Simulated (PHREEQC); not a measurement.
Predominance of Ag at 25 °C: total Ag 9e-06 mol/kgw, S(6) 0.00015, in an inert sodium salt; pH is set by adding NaOH or an inert acid, and the ionic strength runs from 0.0016 to 0.14 mol/kgw over the map. No CO2 enters from the air. The second axis is pe, inside the stability field of water, with full redox equilibrium; S(-2) is shut off. The run lets Ag2O, Ag2SO4, AgMetal precipitate or redissolve, and no other solid.  Each point names the form that holds most of the Ag.

All values are PHREEQC results (ion-association model, wateq4f.dat), not measurements.

Problem. Which form predominates at each of these points? (1) pH 5, pe 2 (Eh 0.12 V); (2) pH 8, pe -3 (Eh -0.18 V); (3) pH 6, pe 11 (Eh 0.65 V).

Solution. (1) AgMetal (solid); (2) AgMetal (solid); (3) Ag+.

Phases and species missing from the database can't appear, and slow reactions may keep a real system off this map.
